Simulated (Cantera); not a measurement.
Input (Python, Cantera) and output of one run.

```python
import numpy as np
import cantera as ct

gas_names = """
    O NO
""".split()
cond_names = """
    CrN(s) Cr2O3(s) Cr2O3(L)
""".split()


def load(file, names, dense=False):
    # The tables refer to 1 bar. Condensed volumes are neglected.
    table = {s.name: s for s in ct.Species.list_from_file(file)}
    out = []
    for n in names:
        d = dict(table[n].input_data)
        d["thermo"] = dict(d["thermo"], **{"reference-pressure": 1e5})
        if dense:
            d["equation-of-state"] = {"model": "constant-volume", "density": "1e6 g/cm^3"}
        out.append(ct.Species.from_dict(d))
    return out


species = {s.name: s for s in load("nasa_gas.yaml", gas_names) + load("nasa_condensed.yaml", cond_names)}
# Each term lists the table entries of one substance; the one whose range holds T is used.
reactions = {
    '5 O(g) + 2 CrN = Cr2O3 + 2 NO(g)':
        [(-5, ['O']), (-2, ['CrN(s)']), (1, ['Cr2O3(s)', 'Cr2O3(L)']), (2, ['NO'])],
}


def pick(names, T):
    return next(species[n] for n in names if species[n].thermo.min_temp <= T <= species[n].thermo.max_temp)


results = []
for label, terms in reactions.items():
    print(label)
    print("     T/K   dH/kJ  dS/(J/K)   dG/kJ   log10 K")
    for T in [875, 925, 975, 1025, 1075, 1125, 1175, 1225, 1275]:
        used = [(nu, pick(names, T)) for nu, names in terms]
        dH = sum(nu * s.thermo.h(T) for nu, s in used) / 1e6
        dS = sum(nu * s.thermo.s(T) for nu, s in used) / 1e3
        dG = dH - T * dS / 1e3
        logK = -dG * 1e6 / (ct.gas_constant * T * np.log(10))
        results.append((label, T, dH, dS, dG, logK, [s.name for _, s in used]))
        print(f"{T:8g} {dH:8.1f} {dS:8.1f} {dG:8.1f} {logK:8.2f}")
```

Result:

```
5 O(g) + 2 CrN = Cr2O3 + 2 NO(g)
     T/K   dH/kJ  dS/(J/K)   dG/kJ   log10 K
     875  -1978.1   -406.8  -1622.2    96.84
     925  -1979.0   -407.7  -1601.8    90.45
     975  -1979.8   -408.6  -1581.4    84.72
    1025  -1980.6   -409.3  -1561.0    79.55
    1075  -1981.3   -410.1  -1540.5    74.85
    1125  -1982.1   -410.8  -1520.0    70.57
    1175  -1982.8   -411.4  -1499.4    66.66
    1225  -1983.5   -412.0  -1478.8    63.06
    1275  -1984.2   -412.6  -1458.2    59.74
```

Cantera with NASA thermochemical tables; ideal gases at 1 bar, condensed phases pure. Condensed species are held in their standard states even where they would react or evaporate.
